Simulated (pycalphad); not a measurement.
# Phase fractions of Al-2.28Si-3.27Cu (at.%)

CALPHAD calculation (pycalphad, COST 507 light-alloy database (1999)), 1 atm. The database dates from 1999; later assessments differ in places, in temperatures and in the compounds included. Not assessed as a whole: an extrapolation from subsystems, which can miss ternary compounds. Phase fractions are per mole of atoms.

```json
[
 {"T (K)": "900", "liquid": "1.000", "fcc": "-", "ALCU_THETA": "-", "diamond (Si)": "-"},
 {"T (K)": "850", "liquid": "0.344", "fcc": "0.656", "ALCU_THETA": "-", "diamond (Si)": "-"},
 {"T (K)": "800", "liquid": "0.167", "fcc": "0.833", "ALCU_THETA": "-", "diamond (Si)": "-"},
 {"T (K)": "750", "liquid": "-", "fcc": "0.924", "ALCU_THETA": "0.059", "diamond (Si)": "0.016"},
 {"T (K)": "700", "liquid": "-", "fcc": "0.905", "ALCU_THETA": "0.076", "diamond (Si)": "0.019"},
 {"T (K)": "650", "liquid": "-", "fcc": "0.893", "ALCU_THETA": "0.086", "diamond (Si)": "0.021"},
 {"T (K)": "600", "liquid": "-", "fcc": "0.887", "ALCU_THETA": "0.091", "diamond (Si)": "0.022"},
 {"T (K)": "550", "liquid": "-", "fcc": "0.883", "ALCU_THETA": "0.095", "diamond (Si)": "0.022"},
 {"T (K)": "500", "liquid": "-", "fcc": "0.881", "ALCU_THETA": "0.096", "diamond (Si)": "0.023"}
]
```

Database names, with the compositions (at.%) that they take in these runs: ALCU_THETA: Al 67 Cu 32.
